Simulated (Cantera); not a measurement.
A perfectly stirred reactor is fed with C2H4 : O2 : N2 = 1 : 3.75 : 14.1 (molar parts), at 7500 Torr; it is adiabatic with a 600 K inlet, and is followed from long to short residence time, starting on the burning branch (τ in s: 0.2, 0.095, 0.047, 0.023, 0.011, 0.0054, 0.0027, 0.0013, 0.00063, 0.00031, 0.00015, 7.4e-05, 3.6e-05).

Model: GRI-Mech 3.0 (53 species, 325 reactions), integrated in Cantera. GRI-Mech 3.0 was tuned for natural gas; its chemistry of ethylene as a main component is partial and can be far from experiment.

One state of this run: T (K) = 2183; x C2H4 = 0.000144; x O2 = 0.0500; x C2H6 = 1.83e-9; x H2O = 0.0958; x H = 0.00182; x H2 = 0.00331. x: mole fraction; the columns are a selection and need not sum to one.

Question: Which value of τ (s) does it belong to?
A) 0.00015
B) 7.4e-5
C) 3.6e-5
D) 0.023

Answer: C, 3.6e-5
